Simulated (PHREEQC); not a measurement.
Predominance of Ag at 25 °C: total Ag 1e-08 mol/kgw, F 0.00028, Br 0.00041, in an inert sodium salt; pH is set by adding NaOH or an inert acid, and the ionic strength runs from 0.012 to 0.15 mol/kgw over the map. No CO2 enters from the air. The second axis is pe, inside the stability field of water, with full redox equilibrium. Only these solids could form: Bromyrite, Ag2O, AgMetal.  Each point names the form that holds most of the Ag.

The numbers come from PHREEQC with the ion-association model, wateq4f.dat.

Task: Which form predominates at each of these points? (1) pH 8, pe -4 (Eh -0.24 V); (2) pH 11, pe 2 (Eh 0.12 V); (3) pH 2, pe 12 (Eh 0.71 V); (4) pH 1, pe 11 (Eh 0.65 V).

Result: (1) AgMetal (solid); (2) AgMetal (solid); (3) AgBr (aq); (4) AgBr (aq).

Phases and species missing from the database can't appear, and slow reactions may keep a real system off this map.  Bromine and chlorine redox is not in the database.
